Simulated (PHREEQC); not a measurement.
Part of a PHREEQC output (ion-association model, phreeqc.dat) (species under 1e-09 mol/kgw left out):

```
Initial solution 1.

-----------------------------Solution composition------------------------------

	Elements           Molality       Moles

	Al                3.200e-03   3.200e-03
	Cl                3.000e-02   3.000e-02
	Mn(2)             3.100e-03   3.100e-03
	S(6)              7.900e-03   7.900e-03

----------------------------Description of solution----------------------------

                                       pH  =   1.640      Charge balance
                                       pe  =   4.000
    Specific Conductance (µS/cm,  25°C)  = 11029
                        Density (g/cm³)  =   1.00074
                               Volume (L)  =   1.00137
                        Activity of water  =   0.999
                 Ionic strength (mol/kgw)  =   4.818e-02
                       Mass of water (kg)  =   1.000e+00
                 Total alkalinity (eq/kg)  =  -3.000e-02
                       Temperature (°C)  =  25.00
                           Pressure (atm)  = 50.00
                  Electrical balance (eq)  =   4.372e-15
 Percent error, 100*(Cat-|An|)/(Cat+|An|)  =   0.00
                               Iterations  =  12
                                  Total H  = 1.110424e+02
                                  Total O  = 5.553782e+01

----------------------------Distribution of species----------------------------

                                               Log       Log       Log    mole V
   Species          Molality    Activity  Molality  Activity     Gamma  cm³/mol

   H+              2.680e-02   2.293e-02    -1.572    -1.640    -0.068      0.00
   H2O             5.551e+01   9.988e-01     1.744    -0.001     0.000     18.03
Al            3.200e-03
   AlSO4+          1.646e-03   1.356e-03    -2.784    -2.868    -0.084     (0)
   Al+3            1.481e-03   3.639e-04    -2.829    -3.439    -0.610    -40.71
   Al(SO4)2-       6.654e-05   5.480e-05    -4.177    -4.261    -0.084     (0)
   AlHSO4+2        5.988e-06   2.757e-06    -5.223    -5.560    -0.337     (0)
   AlOH+2          3.328e-07   1.587e-07    -6.478    -6.799    -0.322    -26.79
Cl            3.000e-02
   Cl-             2.984e-02   2.438e-02    -1.525    -1.613    -0.088     18.28
   MnCl+           1.572e-04   1.301e-04    -3.804    -3.886    -0.082     -2.70
   MnCl2           1.190e-06   1.203e-06    -5.925    -5.920     0.005     85.89
   MnCl3-          1.102e-08   9.120e-09    -7.958    -8.040    -0.082     43.71
Mn(2)         3.100e-03
   Mn+2            2.672e-03   1.303e-03    -2.573    -2.885    -0.312    -18.38
   MnSO4           2.698e-04   2.728e-04    -3.569    -3.564     0.005     22.71
   MnCl+           1.572e-04   1.301e-04    -3.804    -3.886    -0.082     -2.70
   MnCl2           1.190e-06   1.203e-06    -5.925    -5.920     0.005     85.89
   MnCl3-          1.102e-08   9.120e-09    -7.958    -8.040    -0.082     43.71
S(6)          7.900e-03
   HSO4-           3.191e-03   2.629e-03    -2.496    -2.580    -0.084     40.34
   SO4-2           2.654e-03   1.240e-03    -2.576    -2.906    -0.330     14.99
   AlSO4+          1.646e-03   1.356e-03    -2.784    -2.868    -0.084     (0)
   MnSO4           2.698e-04   2.728e-04    -3.569    -3.564     0.005     22.71
   Al(SO4)2-       6.654e-05   5.480e-05    -4.177    -4.261    -0.084     (0)
   AlHSO4+2        5.988e-06   2.757e-06    -5.223    -5.560    -0.337     (0)

------------------------------Saturation indices-------------------------------

  Phase               SI** log IAP   log K(298 K,  50 atm)

  Al(OH)3(a)       -9.31      1.48   10.79  Al(OH)3
  Gibbsite         -6.65      1.48    8.13  Al(OH)3
  H2(g)           -11.33    -14.45   -3.13  H2
  H2O(g)           -1.49     -0.00    1.49  H2O
  Hausmannite     -48.56     12.46   61.02  Mn3O4
  Manganite       -19.29      6.03   25.32  MnOOH
  O2(g)           -60.60    -63.52   -2.92  O2
  Pyrochroite     -14.79      0.39   15.18  Mn(OH)2
  Pyrolusite      -29.68     11.67   41.35  MnO2:H2O

**For a gas, SI = log10(fugacity). Fugacity = pressure * phi / 1 atm.
  For ideal gases, phi = 1.
```

### Question
What share of the Al does its main species hold, and what mean charge does dissolved Al carry?

### Answer
AlSO4+ holds 51 % of the Al; over all its species the charge per Al is 1.89.

This is a speciation only: nothing precipitates in the calculation. Under pressure, the constants of complexes without a molar volume in the database are unreliable. Rows of some solids may be left out of the saturation table. The pe isn't typed and stays at its default of 4, so the indices of metals, sulfur and redox gases mean little. The printed conductance leaves out ions that have no diffusion coefficient in the database. Solids without a molar volume get a wrong pressure term in the table.
